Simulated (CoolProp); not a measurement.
CF3OCH3 (HFE-143m) at 365.02 K and 7.2 MPa is throttled through a valve to 2.85 MPa with no heat exchange. Each further row changes one setting.

Computed with CoolProp (reference Helmholtz-energy equation of state, Akasaka 2012).

| case | temperature change (K) | final phase | final density (kg/m³) |
|---|---|---|---|
| as stated | [?] | liquid | [?] |
| outlet pressure 0.855 MPa | [?] | two-phase, vapour fraction 0.497 | 79.8 |
| outlet pressure 3.71 MPa | [?] | liquid | [?] |

Task: Some entries are withheld; supply them.

Result: 
- as stated, temperature change (K): -4.4
- as stated, final density (kg/m³): 812
- outlet pressure 0.855 MPa, temperature change (K): -52.6
- outlet pressure 3.71 MPa, temperature change (K): -3.1
- outlet pressure 3.71 MPa, final density (kg/m³): 833
